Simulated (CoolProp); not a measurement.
Vapour-liquid equilibrium of R125 (1) + CF3OCH3 (HFE-143m) (2) at 256.3 K; x and y are mole fractions of (1).

Computed with CoolProp (multi-fluid Helmholtz-energy mixture model, Lemmon 2005 and Akasaka 2012; pair parameters Bell 2016).

**Question.** Give the bubble pressure and the first vapour's composition at x = 0.35, 0.65, 0.8. Is there an azeotrope?

**Answer.** x = 0.35: 0.2141 MPa, y = 0.580; x = 0.65: 0.2886 MPa, y = 0.829; x = 0.8: 0.3269 MPa, y = 0.912. No azeotrope shows between x = 0.05 and 0.95.

Pair parameters are fitted to limited data, so mixtures are less certain than the pure fluids.
